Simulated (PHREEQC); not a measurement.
Dissolve 0.22 mol/kgw NaOH, 0.00036 mol/kgw Na2B4O7 and 0.094 mol/kgw MgCl2 at 25 °C. It is in equilibrium with CO2 at log p = 0 (atm). Otherwise closed; pH follows from the charge balance.

All values are PHREEQC results (Pitzer model, pitzer.dat), not measurements.

### Question
Give the saturation index SI = log(IAP/K) of Brucite (Mg(OH)2), Natron (Na2CO3:10H2O), Halite (NaCl), Boric_acid,s (B(OH)3), Nahcolite (NaHCO3), Magnesite (MgCO3), before anything precipitates. Which could form?

### Answer
Brucite -4.93; Natron -5.10; Halite -3.29; Boric_acid,s -2.82; Nahcolite -1.27; Magnesite +1.87. Supersaturated: Magnesite. (pH 6.93.)
